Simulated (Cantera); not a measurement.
Input (Python, Cantera) and output of one run.

```python
import numpy as np
import cantera as ct

gas_names = [...]  # 123 gases of nasa_gas.yaml made of C, H, O, Si
cond_names = """
    C(gr) C6H6(L) C7H8(L) C8H18(L),n-octa H2O(s) H2O(L) Si(cr) Si(L) SiC(b) SiO2(Lqz) SiO2(hqz) SiO2(L)
""".split()


# ... load() reads the species with a 1 bar reference pressure and builds the phases ...
atoms = {
    'Si': {'Si': 1},
    'CO2': {'C': 1, 'O': 2},
    'H2': {'H': 2},
}
top_T = {'C(gr)': 4500, 'SiC(b)': 3050}  # K; cautious upper limits of use, not melting points


# ... equilibrate(T, P, feed) seeds the gas with the atoms and calls Mixture.equilibrate('TP', solver="vcs", rtol=1e-11, max_steps=5000) ...
results = []
P = 2200  # Pa
for T in [1123, 1223, 1323, 1423, 1523, 1623, 1723, 1823, 1923, 2023]:
    for m in [0.014, 0.031, 0.07, 0.16, 0.36, 0.83, 1.9]:
        feed = {'Si': 1, 'CO2': m, 'H2': 320}  # mol
        mix = equilibrate(T, P, feed)
        results.append((T, P, feed, dict(zip(mix.species_names, mix.species_moles))))

for T, P, feed, n in results:
    print(f"{T:7g} {feed['CO2']:10.4g}  " + (" + ".join(c for c in cond_names if n.get(c, 0) > 1e-12) or "gas only"))
```

Result:

```
   1123      0.014  Si(cr) + SiC(b) + SiO2(hqz)
   1123      0.031  Si(cr) + SiC(b) + SiO2(hqz)
   1123       0.07  Si(cr) + SiC(b) + SiO2(hqz)
   1123       0.16  Si(cr) + SiC(b) + SiO2(hqz)
   1123       0.36  Si(cr) + SiC(b) + SiO2(hqz)
   1123       0.83  C(gr) + SiC(b) + SiO2(hqz)
   1123        1.9  SiO2(hqz)
   1223      0.014  Si(cr) + SiC(b) + SiO2(hqz)
   1223      0.031  Si(cr) + SiC(b) + SiO2(hqz)
   1223       0.07  Si(cr) + SiC(b) + SiO2(hqz)
   1223       0.16  Si(cr) + SiC(b) + SiO2(hqz)
   1223       0.36  Si(cr) + SiC(b) + SiO2(hqz)
   1223       0.83  SiC(b) + SiO2(hqz)
   1223        1.9  C(gr) + SiO2(hqz)
   1323      0.014  Si(cr) + SiC(b)
   1323      0.031  Si(cr) + SiC(b)
   1323       0.07  Si(cr) + SiC(b)
   1323       0.16  Si(cr) + SiC(b) + SiO2(hqz)
   1323       0.36  Si(cr) + SiC(b) + SiO2(hqz)
   1323       0.83  SiC(b) + SiO2(hqz)
   1323        1.9  SiC(b) + SiO2(hqz)
   1423      0.014  Si(cr) + SiC(b)
   1423      0.031  Si(cr) + SiC(b)
   1423       0.07  Si(cr) + SiC(b)
   1423       0.16  Si(cr) + SiC(b)
   1423       0.36  SiC(b)
   1423       0.83  SiC(b) + SiO2(hqz)
   1423        1.9  SiO2(hqz)
   1523      0.014  Si(cr) + SiC(b)
   1523      0.031  Si(cr) + SiC(b)
   1523       0.07  Si(cr) + SiC(b)
   1523       0.16  Si(cr) + SiC(b)
   1523       0.36  SiC(b)
   1523       0.83  SiC(b)
   1523        1.9  SiO2(hqz)
   1623      0.014  Si(cr) + SiC(b)
   1623      0.031  Si(cr) + SiC(b)
   1623       0.07  Si(cr) + SiC(b)
   1623       0.16  Si(cr) + SiC(b)
   1623       0.36  SiC(b)
   1623       0.83  SiC(b)
   1623        1.9  SiO2(hqz)
   1723      0.014  Si(L) + SiC(b)
   1723      0.031  Si(L) + SiC(b)
   1723       0.07  Si(L) + SiC(b)
   1723       0.16  Si(L) + SiC(b)
   1723       0.36  SiC(b)
   1723       0.83  SiC(b)
   1723        1.9  gas only
   1823      0.014  Si(L) + SiC(b)
   1823      0.031  Si(L) + SiC(b)
   1823       0.07  Si(L) + SiC(b)
   1823       0.16  Si(L) + SiC(b)
   1823       0.36  SiC(b)
   1823       0.83  SiC(b)
   1823        1.9  gas only
   1923      0.014  Si(L) + SiC(b)
   1923      0.031  Si(L) + SiC(b)
   1923       0.07  Si(L) + SiC(b)
   1923       0.16  Si(L) + SiC(b)
   1923       0.36  SiC(b)
   1923       0.83  SiC(b)
   1923        1.9  gas only
   2023      0.014  gas only
   2023      0.031  gas only
   2023       0.07  SiC(b)
   2023       0.16  SiC(b)
   2023       0.36  gas only
   2023       0.83  gas only
   2023        1.9  gas only
```

These are equilibrium values from Cantera (NASA tables, ideal gas, pure condensed phases), not measurements of a reactor. Mutual solubility and eutectic melting of coexisting phases are not modelled. The tables hold silica as quartz up to 1696 K and as liquid above; real silica turns to tridymite and cristobalite and melts near 1996 K.
